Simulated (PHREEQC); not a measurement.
**Acid mine or pickling water: speciation**

Synthetic water in mg/kgw, 25 °C, pH 2.49, pe 9.7: Na 13.4; K 3.7; Ca 70.5; Mg 21; Cl 19.6; S(6) as SO4 561; N(5) as NO3 0.0635; Ba 0.232; Zn 10.3; Sr 1.33; Al 0.0227.

Valence states are taken as typed.

Equilibrium calculation in PHREEQC: ion-association model, wateq4f.dat.

Q: Give the saturation index SI = log(IAP/K) of Barite (BaSO4), Goslarite (ZnSO4:7H2O), Gypsum (CaSO4:2H2O), before anything precipitates. Which could form?

A: Barite +1.15; Goslarite -4.78; Gypsum -1.09. Supersaturated: Barite. (pH 2.49.)

A positive SI says that a solid can form, not how fast.
